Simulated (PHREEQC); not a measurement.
Part of a PHREEQC output (ion-association model with the Debye-Hückel limiting law, phreeqc.dat) (species under 1e-09 mol/kgw left out):

```
Initial solution 1.

-----------------------------Solution composition------------------------------

	Elements           Molality       Moles

	Ca                9.000e-05   9.000e-05
	Cl                2.340e-04   2.340e-04
	Mn(2)             5.600e-02   5.600e-02
	Na                5.400e-05   5.400e-05
	S(6)              5.600e-02   5.600e-02

----------------------------Description of solution----------------------------

                                       pH  =   5.847      Charge balance
                                       pe  =   4.000
    Specific Conductance (µS/cm,  81°C)  = 18586
                        Density (g/cm³)  =   0.97934
                               Volume (L)  =   1.02975
                        Activity of water  =   0.998
                 Ionic strength (mol/kgw)  =   1.843e-01
                       Mass of water (kg)  =   1.000e+00
                 Total alkalinity (eq/kg)  =   2.439e-17
                       Temperature (°C)  =  81.00
                  Electrical balance (eq)  =   0.000e+00
 Percent error, 100*(Cat-|An|)/(Cat+|An|)  =   0.00
                               Iterations  =   7
                                  Total H  = 1.110124e+02
                                  Total O  = 5.573022e+01

----------------------------Distribution of species----------------------------

                                               Log       Log       Log    mole V
   Species          Molality    Activity  Molality  Activity     Gamma  cm³/mol

   H+              2.506e-06   1.423e-06    -5.601    -5.847    -0.246      0.00
   OH-             3.329e-07   1.890e-07    -6.478    -6.724    -0.246     -3.86
   H2O             5.551e+01   9.983e-01     1.744    -0.001     0.000     18.55
Ca            9.000e-05
   Ca+2            7.994e-05   8.311e-06    -4.097    -5.080    -0.983    -17.47
   CaSO4           1.006e-05   1.006e-05    -4.997    -4.997     0.000      8.67
Cl            2.340e-04
   Cl-             2.295e-04   1.303e-04    -3.639    -3.885    -0.246     17.92
   MnCl+           4.471e-06   2.539e-06    -5.350    -5.595    -0.246      1.08
Mn(2)         5.600e-02
   Mn+2            4.599e-02   4.782e-03    -1.337    -2.320    -0.983    -18.32
   MnSO4           9.995e-03   9.995e-03    -2.000    -2.000     0.000      8.80
   MnOH+           7.086e-06   4.024e-06    -5.150    -5.395    -0.246     (0)
   MnCl+           4.471e-06   2.539e-06    -5.350    -5.595    -0.246      1.08
Na            5.400e-05
   Na+             5.231e-05   2.970e-05    -4.281    -4.527    -0.246      0.58
   NaSO4-          1.690e-06   9.598e-07    -5.772    -6.018    -0.246     13.29
S(6)          5.600e-02
   SO4-2           4.599e-02   4.782e-03    -1.337    -2.320    -0.983     17.46
   MnSO4           9.995e-03   9.995e-03    -2.000    -2.000     0.000      8.80
   CaSO4           1.006e-05   1.006e-05    -4.997    -4.997     0.000      8.67
   HSO4-           4.913e-06   2.790e-06    -5.309    -5.554    -0.246     41.86
   NaSO4-          1.690e-06   9.598e-07    -5.772    -6.018    -0.246     13.29

------------------------------Saturation indices-------------------------------

  Phase               SI** log IAP   log K(354 K,   1 atm)

  Gypsum           -2.66     -7.40   -4.75  CaSO4:2H2O
  H2(g)           -19.92    -23.05   -3.13  H2
  H2O(g)           -0.32     -0.00    0.32  H2O
  Halite          -10.02     -8.41    1.61  NaCl
  Hausmannite      -1.56     47.81   49.37  Mn3O4
  Manganite        -6.12     19.22   25.34  MnOOH
  O2(g)           -27.97    -31.07   -3.11  O2
  Pyrochroite      -5.83      9.37   15.20  Mn(OH)2
  Pyrolusite       -4.77     29.06   33.83  MnO2:H2O

**For a gas, SI = log10(fugacity). Fugacity = pressure * phi / 1 atm.
  For ideal gases, phi = 1.
```

### Question
What share of the Cl does its main species hold, and what mean charge does dissolved Cl carry?

### Answer
Cl- holds 98 % of the Cl; over all its species the charge per Cl is -0.96.

This is a speciation only: nothing precipitates in the calculation. At this temperature some constants are extrapolated from 25 °C, and those without enthalpy data are left unchanged. Rows of some solids may be left out of the saturation table. The pe isn't typed and stays at its default of 4, so the indices of metals, sulfur and redox gases mean little. Solids whose constants lack an enthalpy keep their 25 °C log K in the table.
